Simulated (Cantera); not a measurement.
Cantera with NASA thermochemical tables; ideal gases at 1 bar, condensed phases pure. Values are per mole of reaction as written; species without (g) are pure solids or liquids, kept so even where they would boil at 1 bar.

NF3(g) + Al ⇌ 3 F(g) + AlN

```csv
T (K),ΔH° (kJ),ΔS° (J/K),ΔG° (kJ),log10 K
1673,45.9,207.5,-301.3,9.41
1823,___,___,___,___
1973,44.9,207.0,-363.5,9.62
2123,___,___,___,___
2273,___,___,___,___
```

Question: Fill in the missing entries.

Answer: 
- 1823, ΔH° (kJ): 45.5
- 1823, ΔS° (J/K): 207.3
- 1823, ΔG° (kJ): -332.4
- 1823, log10 K: 9.52
- 2123, ΔH° (kJ): 44.3
- 2123, ΔS° (J/K): 206.7
- 2123, ΔG° (kJ): -394.5
- 2123, log10 K: 9.71
- 2273, ΔH° (kJ): 43.7
- 2273, ΔS° (J/K): 206.4
- 2273, ΔG° (kJ): -425.5
- 2273, log10 K: 9.78
